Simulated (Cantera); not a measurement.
A freely propagating, adiabatic, planar premixed flame of C2H4 : O2 : N2 = 1 : 2.31 : 7.85 (molar parts), unburnt at 425 K and 2.37 atm; mixture-averaged transport, grid criteria slope 0.08 and curve 0.16, no radiation.

Detailed kinetics in Cantera: GRI-Mech 3.0 (53 species, 325 reactions). GRI-Mech 3.0 was tuned for natural gas; its chemistry of ethylene as a main component is partial and can be far from experiment. Burning velocities carry a grid error of a few per cent, more on coarse grids.

### Question
How do the results move with these cheaper or finer settings: unity-Lewis-number transport; multicomponent transport; multicomponent+Soret transport; grid criteria slope 0.5, curve 1; grid criteria slope 0.25, curve 0.5; grid criteria slope 0.03, curve 0.06?

### Answer
```csv
setting,laminar burning velocity,thermal thickness,peak x(CH2O),peak x(HO2),grid points
as above,154 cm/s,0.0920 mm,0.00252,0.00113,153
unity-Lewis-number transport,108 cm/s,0.106 mm,0.00186,0.000917,144
multicomponent transport,154 cm/s,0.0934 mm,0.00253,0.00113,153
multicomponent+Soret transport,152 cm/s,0.0927 mm,0.00255,0.00117,153
"grid criteria slope 0.5, curve 1",154 cm/s,0.106 mm,0.00246,0.00112,43
"grid criteria slope 0.25, curve 0.5",156 cm/s,0.0972 mm,0.00250,0.00113,64
"grid criteria slope 0.03, curve 0.06",154 cm/s,0.0906 mm,0.00252,0.00114,363
```
The base run took about 9 core-seconds (a rough figure).
Unity Lewis numbers drop preferential diffusion, which matters most where H2 and H carry the flame; Soret adds thermal diffusion.
